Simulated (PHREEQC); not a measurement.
KOH is added in steps, without added water, to 1 kg of water holding 4.8 mol NaCl and 0.00053 mol H4SiO4, at 25 °C. The system is closed to CO2. Solids allowed: Halite, SiO2(a), Sylvite. Others were left out.

Base run: PHREEQC, Pitzer model, pitzer.dat. Each further column changes one thing. The table gives H2SiO4-2 (mol/kgw).

```
KOH added (mol)      base  temperature from 25 to 20 °C  temperature from 25 to 50 °C  NaCl from 4.8 to 5.28 mol/kgw  no solid may form
---------------  --------  ----------------------------  ----------------------------  -----------------------------  -----------------
0                1.48e-12                      9.96e-13                      8.18e-12                              …           1.48e-12
0.001038          6.13e-5                       6.20e-5                             …                        6.87e-5            6.13e-5
0.002075         0.000153                      0.000154                      0.000144                       0.000168           0.000153
0.003112         0.000216                             …                             …                       0.000234           0.000216
0.00415          0.000262                      0.000264                      0.000252                       0.000281           0.000262
0.005188         0.000297                      0.000299                             …                       0.000316           0.000297
0.006225         0.000324                             …                      0.000315                       0.000342           0.000324
0.007262         0.000345                      0.000347                             …                       0.000362           0.000345
0.0083           0.000363                      0.000365                      0.000354                       0.000379           0.000363
```

**Question.** Complete the blanks.

**Answer.** 
- 0, NaCl from 4.8 to 5.28 mol/kgw: 1.41e-12
- 0.001038, temperature from 25 to 50 °C: 5.78e-5
- 0.003112, temperature from 25 to 20 °C: 0.000218
- 0.003112, temperature from 25 to 50 °C: 0.000206
- 0.005188, temperature from 25 to 50 °C: 0.000287
- 0.006225, temperature from 25 to 20 °C: 0.000326
- 0.007262, temperature from 25 to 50 °C: 0.000336

In brines, pH and single-ion activities rest on the MacInnes convention. Constants without temperature data keep their 25 °C values here.
